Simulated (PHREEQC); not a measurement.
PHREEQC input (ion-association model, phreeqc.dat):

```
SOLUTION 1
  temp 80
  units mmol/kgw
  pH 7 charge
  C(4) 29
  Na 29.064
  S(6) 0.032
  Cl 9.2
  Li 9.2
END
```

Output (species under 1e-12 mol/kgw left out):

```
Initial solution 1.

-----------------------------Solution composition------------------------------

	Elements           Molality       Moles

	C(4)              2.900e-02   2.900e-02
	Cl                9.200e-03   9.200e-03
	Li                9.200e-03   9.200e-03
	Na                2.906e-02   2.906e-02
	S(6)              3.200e-05   3.200e-05

----------------------------Description of solution----------------------------

                                       pH  =   7.784      Charge balance
                                       pe  =   4.000
    Specific Conductance (µS/cm,  80°C)  = 8151
                        Density (g/cm³)  =   0.97369
                               Volume (L)  =   1.02991
                        Activity of water  =   0.999
                 Ionic strength (mol/kgw)  =   3.772e-02
                       Mass of water (kg)  =   1.000e+00
                 Total alkalinity (eq/kg)  =   2.900e-02
                       Total CO2 (mol/kg)  =   2.900e-02
                       Temperature (°C)  =  80.00
                  Electrical balance (eq)  =  -4.228e-16
 Percent error, 100*(Cat-|An|)/(Cat+|An|)  =  -0.00
                               Iterations  =   7
                                  Total H  = 1.110399e+02
                                  Total O  = 5.559256e+01

----------------------------Distribution of species----------------------------

                                               Log       Log       Log    mole V
   Species          Molality    Activity  Molality  Activity     Gamma  cm³/mol

   OH-             1.926e-05   1.565e-05    -4.715    -4.805    -0.090     -4.36
   H+              1.931e-08   1.645e-08    -7.714    -7.784    -0.070      0.00
   H2O             5.551e+01   9.987e-01     1.744    -0.001     0.000     18.54
C(4)          2.900e-02
   HCO3-           2.719e-02   2.252e-02    -1.566    -1.647    -0.082     25.82
   CO2             8.012e-04   8.082e-04    -3.096    -3.092     0.004     37.40
   NaCO3-          5.641e-04   4.623e-04    -3.249    -3.335    -0.086     -0.54
   NaHCO3          2.247e-04   2.267e-04    -3.648    -3.645     0.004      1.80
   CO3-2           2.179e-04   1.025e-04    -3.662    -3.989    -0.328     -8.22
   (CO2)2          4.492e-08   4.531e-08    -7.348    -7.344     0.004     74.80
Cl            9.200e-03
   Cl-             9.200e-03   7.496e-03    -2.036    -2.125    -0.089     17.61
Li            9.200e-03
   Li+             9.199e-03   7.659e-03    -2.036    -2.116    -0.080     -2.37
   LiSO4-          5.414e-07   4.467e-07    -6.266    -6.350    -0.084     (0)
Na            2.906e-02
   Na+             2.827e-02   2.328e-02    -1.549    -1.633    -0.084      0.31
   NaCO3-          5.641e-04   4.623e-04    -3.249    -3.335    -0.086     -0.54
   NaHCO3          2.247e-04   2.267e-04    -3.648    -3.645     0.004      1.80
   NaSO4-          2.527e-06   2.093e-06    -5.597    -5.679    -0.082     10.74
S(6)          3.200e-05
   SO4-2           2.893e-05   1.336e-05    -4.539    -4.874    -0.336     16.00
   NaSO4-          2.527e-06   2.093e-06    -5.597    -5.679    -0.082     10.74
   LiSO4-          5.414e-07   4.467e-07    -6.266    -6.350    -0.084     (0)
   HSO4-           1.068e-10   8.757e-11    -9.971   -10.058    -0.086     41.52

------------------------------Saturation indices-------------------------------

  Phase               SI** log IAP   log K(353 K,   1 atm)

  CO2(g)           -1.19     -3.09   -1.90  CO2
  H2(g)           -23.79    -26.92   -3.13  H2
  H2O(g)           -0.33     -0.00    0.33  H2O
  Halite           -5.37     -3.76    1.61  NaCl
  O2(g)           -20.45    -23.56   -3.11  O2

**For a gas, SI = log10(fugacity). Fugacity = pressure * phi / 1 atm.
  For ideal gases, phi = 1.
```

This is a speciation only: nothing precipitates in the calculation. Species that the database lacks are ignored. Away from 25 °C the constants follow the database's enthalpies or fits; those with neither stay at their 25 °C values. Rows of some solids may be left out of the saturation table. The pe isn't typed and stays at its default of 4, so the indices of metals, sulfur and redox gases mean little. Solids whose constants lack an enthalpy keep their 25 °C log K in the table.
